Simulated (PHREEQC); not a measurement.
PHREEQC input (ion-association model, wateq4f.dat):

```
SOLUTION 1
  temp 25
  units mol/kgw
  pH 7 charge
  N(5) 1.9
  Cl 0.78
  Ni 0.39
END
```

Output:

```
Initial solution 1.

-----------------------------Solution composition------------------------------

	Elements           Molality       Moles

	Cl                7.800e-01   7.800e-01
	N(5)              1.900e+00   1.900e+00
	Ni                3.900e-01   3.900e-01

----------------------------Description of solution----------------------------

                                       pH  =  -0.137      Charge balance
                                       pe  =   4.000
                        Activity of water  =   0.921
                 Ionic strength (mol/kgw)  =   2.494e+00
                       Mass of water (kg)  =   1.000e+00
                 Total alkalinity (eq/kg)  =  -1.900e+00
                       Temperature (°C)  =  25.00
                  Electrical balance (eq)  =   4.795e-11
 Percent error, 100*(Cat-|An|)/(Cat+|An|)  =   0.00
                               Iterations  =  10
                                  Total H  = 1.129124e+02
                                  Total O  = 6.120622e+01

----------------------------Distribution of species----------------------------

                                               Log       Log       Log    mole V
   Species          Molality    Activity  Molality  Activity     Gamma  cm³/mol

   H+              1.900e+00   1.370e+00     0.279     0.137    -0.142      0.00
   OH-             1.301e-14   6.732e-15   -13.886   -14.172    -0.286     (0)
   H2O             5.551e+01   9.212e-01     1.744    -0.036     0.000     18.07
Cl            7.800e-01
   Cl-             4.466e-01   2.519e-01    -0.350    -0.599    -0.249     (0)
   NiCl+           1.510e-01   1.771e-01    -0.821    -0.752     0.069     (0)
   NiCl2           9.122e-02   1.620e-01    -1.040    -0.790     0.249     (0)
H(0)          1.496e-11
   H2              7.480e-12   1.328e-11   -11.126   -10.877     0.249     (0)
N(5)          1.900e+00
   NO3-            1.900e+00   9.197e-01     0.279    -0.036    -0.315     (0)
Ni            3.900e-01
   NiCl+           1.510e-01   1.771e-01    -0.821    -0.752     0.069     (0)
   Ni+2            1.478e-01   2.800e-01    -0.830    -0.553     0.277     (0)
   NiCl2           9.122e-02   1.620e-01    -1.040    -0.790     0.249     (0)
   NiOH+           2.215e-11   2.599e-11   -10.655   -10.585     0.069     (0)
   Ni(OH)2         7.128e-21   1.266e-20   -20.147   -19.898     0.249     (0)
   Ni(OH)3-        7.257e-32   8.513e-32   -31.139   -31.070     0.069     (0)
O(0)          0.000e+00
   O2              0.000e+00   0.000e+00   -70.947   -70.698     0.249     (0)

------------------------------Saturation indices-------------------------------

  Phase               SI** log IAP   log K(298 K,   1 atm)

  Bunsenite       -13.31     -0.86   12.45  NiO
  H2(g)            -7.73    -10.88   -3.15  H2
  H2O(g)           -1.55     -0.04    1.51  H2O
  Ni(OH)2         -11.70     -0.90   10.80  Ni(OH)2
  O2(g)           -67.81    -70.70   -2.89  O2

**For a gas, SI = log10(fugacity). Fugacity = pressure * phi / 1 atm.
  For ideal gases, phi = 1.
```

No solid was allowed to form. Caution: at this ionic strength the ion-association model is outside its range; a Pitzer model would be the better tool where its parameters exist. Complexes and solids missing from the database can't appear. Rows of some solids may be left out of the saturation table. The pe isn't typed and stays at its default of 4, so the indices of metals, sulfur and redox gases mean little.
